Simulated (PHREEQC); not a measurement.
3.7 g of hydrous ferric oxide (600 m²/g; 0.2 weak and 0.005 strong sites per Fe, Dzombak-Morel constants, diffuse double layer) in 1 kg of water with 0.001 mol/kgw of an inert sodium salt and 0.00012 mol CdCl2, at 25 °C; the pH is set by adding NaOH or the inert anion's acid. O2 is buffered at 0.21 atm. No CO2 enters from the air. Precipitation was switched off in this run.

The numbers come from PHREEQC with the ion-association model, wateq4f.dat.

```json
[
 {"pH": "4", "Cd sorbed (%)": "0.1", "surface charge σ (C/m²)": "0.162", "surface potential ψ (mV)": "199"},
 {"pH": "4.5", "Cd sorbed (%)": "0.8", "surface charge σ (C/m²)": "0.106", "surface potential ψ (mV)": "183"},
 {"pH": "5", "Cd sorbed (%)": "5.4", "surface charge σ (C/m²)": "0.066", "surface potential ψ (mV)": "165"},
 {"pH": "5.5", "Cd sorbed (%)": "27.9", "surface charge σ (C/m²)": "0.039", "surface potential ψ (mV)": "143"},
 {"pH": "6", "Cd sorbed (%)": "70.0", "surface charge σ (C/m²)": "0.022", "surface potential ψ (mV)": "119"},
 {"pH": "6.5", "Cd sorbed (%)": "94.2", "surface charge σ (C/m²)": "0.012", "surface potential ψ (mV)": "93"},
 {"pH": "7", "Cd sorbed (%)": "99.3", "surface charge σ (C/m²)": "0.007", "surface potential ψ (mV)": "65"},
 {"pH": "7.5", "Cd sorbed (%)": "99.9", "surface charge σ (C/m²)": "0.003", "surface potential ψ (mV)": "37"},
 {"pH": "8", "Cd sorbed (%)": "100.0", "surface charge σ (C/m²)": "0.001", "surface potential ψ (mV)": "8"},
 {"pH": "8.5", "Cd sorbed (%)": "100.0", "surface charge σ (C/m²)": "-0.002", "surface potential ψ (mV)": "-21"},
 {"pH": "9", "Cd sorbed (%)": "100.0", "surface charge σ (C/m²)": "-0.005", "surface potential ψ (mV)": "-50"},
 {"pH": "9.5", "Cd sorbed (%)": "100.0", "surface charge σ (C/m²)": "-0.009", "surface potential ψ (mV)": "-78"},
 {"pH": "10", "Cd sorbed (%)": "100.0", "surface charge σ (C/m²)": "-0.017", "surface potential ψ (mV)": "-105"}
]
```
